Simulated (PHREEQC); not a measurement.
PHREEQC input (ion-association model, wateq4f.dat):

```
SOLUTION 1
  temp 20
  units mol/kgw
  pH 7 charge
  S(6) 0.1524
  Cu(2) 0.15
  Mg 0.0024
  Cl 4.2e-05
  Na 4.2e-05
END
```

Output (species under 1e-10 mol/kgw left out):

```
Initial solution 1.

-----------------------------Solution composition------------------------------

	Elements           Molality       Moles

	Cl                4.200e-05   4.200e-05
	Cu(2)             1.500e-01   1.500e-01
	Mg                2.400e-03   2.400e-03
	Na                4.200e-05   4.200e-05
	S(6)              1.524e-01   1.524e-01

----------------------------Description of solution----------------------------

                                       pH  =   4.529      Charge balance
                                       pe  =   4.000
                        Activity of water  =   0.996
                 Ionic strength (mol/kgw)  =   3.009e-01
                       Mass of water (kg)  =   1.000e+00
                 Total alkalinity (eq/kg)  =  -5.633e-13
                       Temperature (°C)  =  20.00
                  Electrical balance (eq)  =  -3.594e-11
 Percent error, 100*(Cat-|An|)/(Cat+|An|)  =  -0.00
                               Iterations  =  13
                                  Total H  = 1.110126e+02
                                  Total O  = 5.611592e+01

----------------------------Distribution of species----------------------------

                                               Log       Log       Log    mole V
   Species          Molality    Activity  Molality  Activity     Gamma  cm³/mol

   H+              3.773e-05   2.956e-05    -4.423    -4.529    -0.106      0.00
   OH-             3.386e-10   2.288e-10    -9.470    -9.641    -0.170     (0)
   H2O             5.551e+01   9.961e-01     1.744    -0.002     0.000     18.05
Cl            4.200e-05
   Cl-             4.019e-05   2.744e-05    -4.396    -4.562    -0.166     (0)
   CuCl+           1.808e-06   1.247e-06    -5.743    -5.904    -0.161     (0)
Cu(2)         1.500e-01
   CuSO4           7.585e-02   8.129e-02    -1.120    -1.090     0.030     (0)
   Cu+2            7.404e-02   2.166e-02    -1.131    -1.664    -0.534     (0)
   Cu2(OH)2+2      4.810e-05   1.407e-05    -4.318    -4.852    -0.534     (0)
   CuOH+           1.058e-05   7.298e-06    -4.975    -5.137    -0.161     (0)
   CuCl+           1.808e-06   1.247e-06    -5.743    -5.904    -0.161     (0)
   Cu(OH)2         4.794e-07   5.138e-07    -6.319    -6.289     0.030     (0)
Mg            2.400e-03
   MgSO4           1.289e-03   1.382e-03    -2.890    -2.859     0.030     (0)
   Mg+2            1.111e-03   3.529e-04    -2.954    -3.452    -0.498     (0)
Na            4.200e-05
   Na+             3.843e-05   2.792e-05    -4.415    -4.554    -0.139     (0)
   NaSO4-          3.567e-06   2.580e-06    -5.448    -5.588    -0.141     (0)
S(6)          1.524e-01
   CuSO4           7.585e-02   8.129e-02    -1.120    -1.090     0.030     (0)
   SO4-2           7.519e-02   1.904e-02    -1.124    -1.720    -0.596     (0)
   MgSO4           1.289e-03   1.382e-03    -2.890    -2.859     0.030     (0)
   HSO4-           7.001e-05   4.918e-05    -4.155    -4.308    -0.153     (0)
   NaSO4-          3.567e-06   2.580e-06    -5.448    -5.588    -0.141     (0)

------------------------------Saturation indices-------------------------------

  Phase               SI** log IAP   log K(293 K,   1 atm)

  Antlerite         3.11     11.40    8.29  Cu3(OH)4SO4
  Atacamite        -1.88      5.69    7.57  Cu2(OH)3Cl
  Brochantite       3.45     18.79   15.34  Cu4(OH)6SO4
  Brucite         -11.58      5.60   17.18  Mg(OH)2
  Chalcanthite     -0.74     -3.39   -2.66  CuSO4:5H2O
  Cu(OH)2          -1.44      7.39    8.83  Cu(OH)2
  CuOCuSO4         -7.97      4.01   11.97  CuO:CuSO4
  CuSO4            -6.62     -3.38    3.24  CuSO4
  Epsomite         -3.01     -5.18   -2.18  MgSO4:7H2O
  H2(g)           -17.06    -20.19   -3.13  H2
  H2O(g)           -1.64     -0.00    1.64  H2O
  Halite          -10.69     -9.12    1.57  NaCl
  Langite           1.50     18.79   17.29  Cu4(OH)6SO4:H2O
  Melanothallite  -14.67    -10.79    3.88  CuCl2
  Mirabilite       -9.49    -10.85   -1.35  Na2SO4:10H2O
  O2(g)           -50.80    -53.65   -2.85  O2
  Tenorite         -0.42      7.39    7.81  CuO
  Thenardite      -10.66    -10.83   -0.17  Na2SO4

**For a gas, SI = log10(fugacity). Fugacity = pressure * phi / 1 atm.
  For ideal gases, phi = 1.
```

This is a speciation only: nothing precipitates in the calculation. Examples of supersaturated solids here: Antlerite, Brochantite. Others may be too. Rows of some solids may be left out of the saturation table. The pe isn't typed and stays at its default of 4, so the indices of metals, sulfur and redox gases mean little.
